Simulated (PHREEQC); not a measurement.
2.9 mol of Quartz (SiO2) reacts with 1 kg of water at 40 °C by the database's rate law, with 1.8 m² per mol, salt factor 1. O2 is buffered at 0.21 atm. CO2 is held at log p = -0.5 (atm). No other solid was allowed to form.

Base run: PHREEQC, ion-association model, phreeqc.dat. Each further column changes one thing. The table gives dissolved Si (mol/kgw).

| time (s) | base | surface area ten times larger | temperature from 40 to 55 °C |
|---|---|---|---|
| 1.88e7 | 1.09e-5 | … | 4.96e-5 |
| 5.62e7 | 3.08e-5 | 0.000147 | 0.000123 |
| 1.12e8 | 5.60e-5 | 0.000167 | … |
| 1.69e8 | 7.66e-5 | … | 0.000223 |
| 2.06e8 | 8.82e-5 | 0.000170 | 0.000237 |
| 2.44e8 | 9.84e-5 | 0.000170 | 0.000246 |
| 3.00e8 | 0.000111 | 0.000170 | 0.000254 |

Question: Complete the blanks.

Answer: 
- 1.88e7, surface area ten times larger: 8.26e-5
- 1.12e8, temperature from 40 to 55 °C: 0.000188
- 1.69e8, surface area ten times larger: 0.000169

Constants without temperature data keep their 25 °C values here.
